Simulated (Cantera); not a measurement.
Input (Python, Cantera) and output of one run.

```python
import numpy as np
import cantera as ct

gas_names = """
    O2 F2
""".split()
cond_names = """
    Ba(L) BaF2(L) BaO(s)
""".split()


# ... load() reads the species with a 1 bar reference pressure and builds the phases ...
species = {s.name: s for s in load("nasa_gas.yaml", gas_names) + load("nasa_condensed.yaml", cond_names)}
T = 1650
g = {n: (s.thermo.h(T) - T * s.thermo.s(T)) / (ct.gas_constant * T * np.log(10)) for n, s in species.items()}
valid = cond_names  # the entries whose range holds T


def stable(la, lb):
    # potentials (over RT ln 10) of the two non-metals from log10 p(O2) and log10 p(F2) in bar
    mu = {}
    mu["O"] = (g["O2"] + la) / 2
    mu["F"] = (g["F2"] + lb) / 2
    cost = {}
    for n in valid:
        c = species[n].composition
        cost[n] = (g[n] - sum(c.get(e, 0) * m for e, m in mu.items())) / c["Ba"]
    return min(cost, key=cost.get)


results = []
for lb in [0, -2.2, -4.4, -6.7, -8.9, -11.1, -13.3, -15.6, -17.8, -20]:
    row = [stable(la, lb) for la in [-13, -12.4, -11.8, -11.1, -10.5, -9.9, -9.3, -8.7, -8, -7.4, -6.8, -6.2, -5.6, -5, -4.3, -3.7, -3.1, -2.5, -1.9, -1.2, -0.6, 0]]
    results.append(row)
    print(f"{lb:6.1f}  " + " ".join(f"{valid.index(n):x}" for n in row))
print("key: " + ", ".join(f"{i:x} {n}" for i, n in enumerate(valid)))
```

Output:

```
   0.0  1 1 1 1 1 1 1 1 1 1 1 1 1 1 1 1 1 1 1 1 1 1
  -2.2  1 1 1 1 1 1 1 1 1 1 1 1 1 1 1 1 1 1 1 1 1 1
  -4.4  1 1 1 1 1 1 1 1 1 1 1 1 1 1 1 1 1 1 1 1 1 1
  -6.7  1 1 1 1 1 1 1 1 1 1 1 1 1 1 1 1 1 1 1 1 1 1
  -8.9  1 1 1 1 1 1 1 1 1 1 1 1 1 1 1 1 1 1 1 1 1 1
 -11.1  1 1 1 1 1 1 1 1 1 1 1 1 1 1 1 1 1 1 1 1 1 1
 -13.3  1 1 1 1 1 1 1 1 1 1 1 1 1 1 1 1 1 1 1 1 1 1
 -15.6  1 1 1 1 1 1 1 1 1 1 1 1 1 1 1 1 1 1 1 1 1 1
 -17.8  1 1 1 1 1 1 1 1 1 1 1 1 1 1 1 1 1 1 1 1 1 2
 -20.0  1 1 1 1 1 1 1 1 1 1 1 1 1 1 2 2 2 2 2 2 2 2
key: 0 Ba(L), 1 BaF2(L), 2 BaO(s)
```

Cantera with NASA thermochemical tables; ideal gases at 1 bar, condensed phases pure. Not in the tables: the peroxide, oxide halides.
